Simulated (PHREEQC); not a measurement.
PHREEQC input (ion-association model, phreeqc.dat):

```
SOLUTION 1
  temp 25
  units mmol/kgw
  pH 7 charge
  Cl 28.12
  Zn 14
  Na 0.12
END
```

Output:

```
Initial solution 1.

-----------------------------Solution composition------------------------------

	Elements           Molality       Moles

	Cl                2.812e-02   2.812e-02
	Na                1.200e-04   1.200e-04
	Zn                1.400e-02   1.400e-02

----------------------------Description of solution----------------------------

                                       pH  =   5.464      Charge balance
                                       pe  =   4.000
    Specific Conductance (µS/cm,  25°C)  = 2979
                        Density (g/cm³)  =   0.99879
                               Volume (L)  =   1.00313
                        Activity of water  =   0.999
                 Ionic strength (mol/kgw)  =   4.111e-02
                       Mass of water (kg)  =   1.000e+00
                 Total alkalinity (eq/kg)  =   9.658e-14
                       Temperature (°C)  =  25.00
                  Electrical balance (eq)  =   4.228e-12
 Percent error, 100*(Cat-|An|)/(Cat+|An|)  =   0.00
                               Iterations  =   6
                                  Total H  = 1.110124e+02
                                  Total O  = 5.550622e+01

----------------------------Distribution of species----------------------------

                                               Log       Log       Log    mole V
   Species          Molality    Activity  Molality  Activity     Gamma  cm³/mol

   H+              3.987e-06   3.436e-06    -5.399    -5.464    -0.065      0.00
   OH-             3.571e-09   2.944e-09    -8.447    -8.531    -0.084     -3.90
   H2O             5.551e+01   9.993e-01     1.744    -0.000     0.000     18.07
Cl            2.812e-02
   Cl-             2.761e-02   2.283e-02    -1.559    -1.642    -0.083     18.23
   ZnCl+           4.898e-04   4.059e-04    -3.310    -3.392    -0.082    -13.92
   ZnCl2           9.611e-06   9.702e-06    -5.017    -5.013     0.004    102.03
   ZnOHCl          1.439e-06   1.452e-06    -5.842    -5.838     0.004     (0)
   ZnCl3-          2.999e-07   2.485e-07    -6.523    -6.605    -0.082     16.83
   ZnCl4-2         5.809e-09   2.843e-09    -8.236    -8.546    -0.310    145.94
H(0)          1.656e-22
   H2              8.278e-23   8.356e-23   -22.082   -22.078     0.004     28.61
Na            1.200e-04
   Na+             1.200e-04   1.003e-04    -3.921    -3.999    -0.078     -1.24
   NaOH            2.925e-23   2.952e-23   -22.534   -22.530     0.004     (0)
O(0)          0.000e+00
   O2              0.000e+00   0.000e+00   -48.229   -48.225     0.004     30.40
Zn            1.400e-02
   Zn+2            1.350e-02   6.606e-03    -1.870    -2.180    -0.310    -24.90
   ZnCl+           4.898e-04   4.059e-04    -3.310    -3.392    -0.082    -13.92
   ZnCl2           9.611e-06   9.702e-06    -5.017    -5.013     0.004    102.03
   ZnOH+           2.531e-06   2.107e-06    -5.597    -5.676    -0.080     (0)
   ZnOHCl          1.439e-06   1.452e-06    -5.842    -5.838     0.004     (0)
   ZnCl3-          2.999e-07   2.485e-07    -6.523    -6.605    -0.082     16.83
   Zn(OH)2         6.969e-09   7.035e-09    -8.157    -8.153     0.004     (0)
   ZnCl4-2         5.809e-09   2.843e-09    -8.236    -8.546    -0.310    145.94
   Zn(OH)3-        7.774e-15   6.471e-15   -14.109   -14.189    -0.080     (0)
   Zn(OH)4-2       6.214e-22   2.983e-22   -21.207   -21.525    -0.319     (0)

------------------------------Saturation indices-------------------------------

  Phase               SI** log IAP   log K(298 K,   1 atm)

  H2(g)           -18.98    -22.08   -3.10  H2
  H2O(g)           -1.50     -0.00    1.50  H2O
  Halite           -7.21     -5.64    1.57  NaCl
  O2(g)           -45.33    -48.22   -2.89  O2
  Zn(OH)2(e)       -2.75      8.75   11.50  Zn(OH)2

**For a gas, SI = log10(fugacity). Fugacity = pressure * phi / 1 atm.
  For ideal gases, phi = 1.
```

Precipitation was switched off in this run. Rows of some solids may be left out of the saturation table. The pe isn't typed and stays at its default of 4, so the indices of metals, sulfur and redox gases mean little.
